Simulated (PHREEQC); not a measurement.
PHREEQC input (ion-association model, phreeqc.dat):

```
SOLUTION 1
  temp 25
  units mmol/kgw
  pH 7 charge
  Cl 38
  Cd 19
  C(4) 1 CO2(g) -2
END
```

Output (species under 1e-10 mol/kgw left out):

```
Initial solution 1.

-----------------------------Solution composition------------------------------

	Elements           Molality       Moles

	C(4)              3.527e-04   3.527e-04  Equilibrium with CO2(g)
	Cd                1.900e-02   1.900e-02
	Cl                3.800e-02   3.800e-02

----------------------------Description of solution----------------------------

                                       pH  =   4.875      Charge balance
                                       pe  =   4.000
    Specific Conductance (µS/cm,  25°C)  = 2467
                        Density (g/cm³)  =   1.00011
                               Volume (L)  =   1.00339
                        Activity of water  =   0.999
                 Ionic strength (mol/kgw)  =   3.436e-02
                       Mass of water (kg)  =   1.000e+00
                 Total alkalinity (eq/kg)  =  -4.132e-13
                       Total CO2 (mol/kg)  =   3.527e-04
                       Temperature (°C)  =  25.00
                  Electrical balance (eq)  =   4.591e-13
 Percent error, 100*(Cat-|An|)/(Cat+|An|)  =   0.00
                               Iterations  =   6
                                  Total H  = 1.110125e+02
                                  Total O  = 5.550694e+01

----------------------------Distribution of species----------------------------

                                               Log       Log       Log    mole V
   Species          Molality    Activity  Molality  Activity     Gamma  cm³/mol

   H+              1.537e-05   1.335e-05    -4.813    -4.875    -0.061      0.00
   OH-             9.065e-10   7.576e-10    -9.043    -9.121    -0.078     -3.93
   H2O             5.551e+01   9.992e-01     1.744    -0.000     0.000     18.07
C(4)          3.527e-04
   CO2             3.376e-04   3.403e-04    -3.472    -3.468     0.003     34.43
   HCO3-           1.334e-05   1.133e-05    -4.875    -4.946    -0.071     24.91
   CdHCO3+         1.728e-06   1.455e-06    -5.763    -5.837    -0.075     (0)
   (CO2)2          2.108e-09   2.125e-09    -8.676    -8.673     0.003     68.87
   CdCO3           1.274e-10   1.284e-10    -9.895    -9.891     0.003     (0)
Cd            1.900e-02
   CdCl+           1.014e-02   8.540e-03    -1.994    -2.069    -0.075      6.19
   Cd+2            8.070e-03   4.063e-03    -2.093    -2.391    -0.298    -18.33
   CdCl2           7.773e-04   7.835e-04    -3.109    -3.106     0.003     23.14
   CdCl3-          1.292e-05   1.088e-05    -4.889    -4.963    -0.075     69.46
   CdHCO3+         1.728e-06   1.455e-06    -5.763    -5.837    -0.075     (0)
   CdOHCl          2.619e-07   2.640e-07    -6.582    -6.578     0.003     (0)
   CdOH+           3.003e-08   2.529e-08    -7.522    -7.597    -0.075     (0)
   Cd2OH+3         2.357e-09   5.034e-10    -8.628    -9.298    -0.671     (0)
   CdCO3           1.274e-10   1.284e-10    -9.895    -9.891     0.003     (0)
Cl            3.800e-02
   Cl-             2.627e-02   2.201e-02    -1.581    -1.657    -0.077     18.22
   CdCl+           1.014e-02   8.540e-03    -1.994    -2.069    -0.075      6.19
   CdCl2           7.773e-04   7.835e-04    -3.109    -3.106     0.003     23.14
   CdCl3-          1.292e-05   1.088e-05    -4.889    -4.963    -0.075     69.46
   CdOHCl          2.619e-07   2.640e-07    -6.582    -6.578     0.003     (0)

------------------------------Saturation indices-------------------------------

  Phase               SI** log IAP   log K(298 K,   1 atm)

  Cd(OH)2          -6.29      7.36   13.65  Cd(OH)2
  CO2(g)           -2.00     -3.47   -1.47  CO2	 Pressure   0.0 atm, phi 1.000
  H2(g)           -17.80    -20.90   -3.10  H2
  H2O(g)           -1.50     -0.00    1.50  H2O
  O2(g)           -47.69    -50.58   -2.89  O2
  Otavite          -0.69    -12.79  -12.10  CdCO3

**For a gas, SI = log10(fugacity). Fugacity = pressure * phi / 1 atm.
  For ideal gases, phi = 1.
```

This is a speciation only: nothing precipitates in the calculation. Rows of some solids may be left out of the saturation table. The pe isn't typed and stays at its default of 4, so the indices of metals, sulfur and redox gases mean little. The printed conductance leaves out ions that have no diffusion coefficient in the database.
